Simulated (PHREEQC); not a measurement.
KOH is added in steps, without added water, to 1 kg of water holding 0.017 mol CuCl2, 0.0019 mol HNO3 and 0.0031 mol FeCl3, at 25 °C. Oxygen is held at 0.21 atm. CO2 from the air is kept out. The run lets Hematite, Cu(OH)2, Atacamite, Cu2(OH)3NO3 precipitate or redissolve, and no other solid.

Base run: PHREEQC, ion-association model, wateq4f.dat. Each further column changes one thing. The table gives pH.

```
KOH added (mol)   base  temperature from 25 to 85 °C  HNO3 left out  HNO3 replaced by Al(NO3)3 at the same molality  no solid may form
---------------  -----  ----------------------------  -------------  ----------------------------------------------  -----------------
0                 2.02                          2.03           2.10                                            2.11               2.53
0.005083          2.29                          2.29           2.45                                            2.45               3.42
0.01017           3.06                          3.06           4.36                                            4.03               5.66
0.01779           4.44                          3.82           4.47                                            4.40               6.27
0.02287           4.53                          3.90           4.57                                            4.47               6.65
0.02796           4.66                          4.03           4.73                                            4.57               7.14
0.03304           4.91                          4.28           5.12                                            4.71               7.58
0.03812           8.42                          6.96           8.44                                            5.04               7.92
0.04321           8.47                          7.01           8.49                                            8.43               8.31
0.05083          11.66                         10.17          11.79                                           10.91              11.27
0.05592          11.94                         10.44          12.01                                           11.61              11.73
0.061            12.10                         10.61          12.15                                           11.91              11.94
```

The database's constant for dissolved Cu(OH)2 is higher than later reviews accept. Away from 25 °C the constants follow the database's enthalpies or fits; those with neither stay at their 25 °C values. In at least one series the solution becomes supersaturated in solids that the run did not let form, among them Hematite, Cu(OH)2, Atacamite, Cu2(OH)3NO3. Solids allowed in the column 'HNO3 left out': Hematite, Cu(OH)2, Atacamite. Solids allowed in the column 'HNO3 replaced by Al(NO3)3 at the same molality': Boehmite, Hematite, Cu(OH)2, Atacamite, Cu2(OH)3NO3.
